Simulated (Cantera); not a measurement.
A perfectly stirred reactor is fed with 0.305 % C₂H₄, 1.91 % O₂, 95.3 % N₂, 2.48 % H₂, equivalence ratio 1.1, at 5.00 bar; it is held at 1175 K, and followed from long to short residence time.

Model: GRI-Mech 3.0 (53 species, 325 reactions), integrated in Cantera. GRI-Mech 3.0 was tuned for natural gas; its chemistry of ethylene as a main component is partial and can be far from experiment. The temperature is held fixed by assumption; the heat of reaction is taken as removed at once.

Task: Predict: x(C₂H₄) at τ = 9.60 s; x(O₂) at τ = 9.60 s; x(CH₃) at τ = 9.60 s; x(NO) at τ = 9.60 s; x(H₂O) at τ = 9.60 s; x(C₂H₄) at τ = 89.0 ms; x(O₂) at τ = 89.0 ms; x(CH₃) at τ = 89.0 ms; x(NO) at τ = 89.0 ms; x(H₂O) at τ = 89.0 ms.

Result: 
- x(C₂H₄) at τ = 9.60 s = 2.40e-5
- x(O₂) at τ = 9.60 s = 0.000150
- x(CH₃) at τ = 9.60 s = 3.01e-7
- x(NO) at τ = 9.60 s = 1.43e-9
- x(H₂O) at τ = 9.60 s = 0.0275
- x(C₂H₄) at τ = 89.0 ms = 8.49e-5
- x(O₂) at τ = 89.0 ms = 0.00174
- x(CH₃) at τ = 89.0 ms = 2.36e-6
- x(NO) at τ = 89.0 ms = 1.33e-8
- x(H₂O) at τ = 89.0 ms = 0.0262
